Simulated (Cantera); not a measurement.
A freely propagating, adiabatic, planar premixed flame of C2H6 : O2 : N2 = 1 : 2.33 : 10.3 (molar parts), equivalence ratio 1.5, unburnt at 700 K and 2.00 bar; mixture-averaged transport, grid criteria slope 0.08 and curve 0.16, no radiation.

Model: GRI-Mech 3.0 (53 species, 325 reactions), integrated in Cantera. Burning velocities carry a grid error of a few per cent, more on coarse grids.

How do the results move with these cheaper or finer settings: unity-Lewis-number transport; multicomponent transport; multicomponent+Soret transport; grid criteria slope 0.5, curve 1; grid criteria slope 0.25, curve 0.5; grid criteria slope 0.03, curve 0.06?


| setting | laminar burning velocity | thermal thickness | peak x(C2H2) | peak x(HO2) | grid points |
|---|---|---|---|---|---|
| as above | 74.1 cm/s | 0.268 mm | 0.00546 | 0.000415 | 156 |
| unity-Lewis-number transport | 58.0 cm/s | 0.304 mm | 0.00428 | 0.000314 | 144 |
| multicomponent transport | 74.0 cm/s | 0.271 mm | 0.00548 | 0.000415 | 156 |
| multicomponent+Soret transport | 74.0 cm/s | 0.268 mm | 0.00539 | 0.000422 | 156 |
| grid criteria slope 0.5, curve 1 | 79.9 cm/s | 0.298 mm | 0.00567 | 0.000411 | 38 |
| grid criteria slope 0.25, curve 0.5 | 76.8 cm/s | 0.279 mm | 0.00559 | 0.000414 | 63 |
| grid criteria slope 0.03, curve 0.06 | 73.6 cm/s | 0.263 mm | 0.00541 | 0.000417 | 386 |
The base run took around 9 core-seconds (rough).
Unity Lewis numbers drop preferential diffusion, which matters most where H2 and H carry the flame; Soret adds thermal diffusion.
